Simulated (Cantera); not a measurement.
Cantera with NASA thermochemical tables; ideal gases at 1 bar, condensed phases pure. Values are per mole of reaction as written; species without (g) are pure solids or liquids, kept so even where they would boil at 1 bar. TiC: taken at fixed stoichiometry.

2 TiCl₃(g) + 4 CH₄(g) = 2 TiC + 2 CHCl₃(g) + 7 H₂(g), with ΔH° = 803.2 kJ and ΔS° = 176.0 J/K at 300 K.

Question: How far is the shortcut ΔG° ≈ ΔH°(300 K) − T·ΔS°(300 K) from the full temperature-dependent value at 2550, 2600, 2650, 2700, 2750, 2800, 2850, 2900 K?

Answer: 
```tsv
T (K)	shortcut (kJ)	full (kJ)	difference (kJ)	difference in log10 K
2550	354.4	119.0	235.5	-4.82
2600	345.6	104.3	241.3	-4.85
2650	336.8	89.7	247.1	-4.87
2700	328.0	75.1	253.0	-4.89
2750	319.3	60.5	258.8	-4.92
2800	310.5	45.9	264.6	-4.94
2850	301.7	31.3	270.4	-4.96
2900	292.9	16.7	276.2	-4.97
```
The shortcut ignores the heat-capacity change of the reaction.
